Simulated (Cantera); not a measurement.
A freely propagating, adiabatic, planar premixed flame of C₂H₆ : O₂ : N₂ = 1 : 2.92 : 11 (molar parts), unburnt at 625 K and 750 Torr; mixture-averaged transport, grid criteria slope 0.08 and curve 0.16, no radiation.

Cantera simulation using GRI-Mech 3.0 (53 species, 325 reactions); the numbers are that mechanism's predictions, not measurements. Burning velocities carry a grid error of a few per cent, more on coarse grids.

**Question.** What does this change do: inlet temperature 625 to 598 K?

**Answer.** 
```json
[
 {"quantity": "laminar burning velocity", "before": "148 cm/s", "after": "136 cm/s"},
 {"quantity": "thermal thickness", "before": "0.282 mm", "after": "0.287 mm"},
 {"quantity": "peak x(HCO)", "before": "0.000107", "after": "0.000102"},
 {"quantity": "peak x(H₂O₂)", "before": "6.57e-5", "after": "6.63e-5"}
]
```

**Question.** What does this change do: N2 11 to 14 parts?

**Answer.** 
```tsv
quantity	before	after
laminar burning velocity	148 cm/s	104 cm/s
thermal thickness	0.282 mm	0.356 mm
peak x(HCO)	0.000107	6.27e-5
peak x(H₂O₂)	6.57e-5	7.79e-5
```
